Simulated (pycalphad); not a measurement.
Phase fractions of Mg-25.48Si-0.6Cu (at.%)

All values are pycalphad results on the COST 507 light-alloy database (1999) (1 atm), not direct measurements. These are 1990s assessments: newer ones move some temperatures and phases. Phase fractions are per mole of atoms. Diffusion is slow at the low end, where real alloys seldom reach equilibrium.

| T (K) | LIQUID | MG2SI | HCP_A3 | CUMG2 |
|---|---|---|---|---|
| 1350 | 1.000 | - | - | - |
| 1300 | 0.678 | 0.322 | - | - |
| 1250 | 0.474 | 0.526 | - | - |
| 1200 | 0.387 | 0.613 | - | - |
| 1150 | 0.337 | 0.663 | - | - |
| 1100 | 0.305 | 0.695 | - | - |
| 1050 | 0.282 | 0.718 | - | - |
| 1000 | 0.266 | 0.734 | - | - |
| 950 | ___ | ___ | - | - |
| 900 | 0.247 | 0.753 | - | - |
| 850 | 0.079 | 0.760 | 0.160 | - |
| 800 | 0.048 | 0.762 | 0.190 | - |
| 750 | - | 0.764 | 0.218 | 0.018 |
| 700 | - | 0.764 | 0.218 | 0.018 |
| 650 | - | 0.764 | 0.218 | 0.018 |
| 600 | - | 0.764 | 0.218 | 0.018 |
| 550 | - | 0.764 | 0.218 | 0.018 |
| 500 | - | 0.764 | 0.218 | 0.018 |
| 450 | - | 0.764 | 0.218 | 0.018 |
| 400 | - | 0.764 | 0.218 | 0.018 |
| 350 | - | 0.764 | 0.218 | 0.018 |

Q: Some entries are withheld; supply them.

A: 
- 950, LIQUID: 0.255
- 950, MG2SI: 0.745

Database names, with the compositions (at.%) that they take in these runs: MG2SI: Mg 67 Si 33; CUMG2: Mg 67 Cu 33. HCP_A3 is hcp.
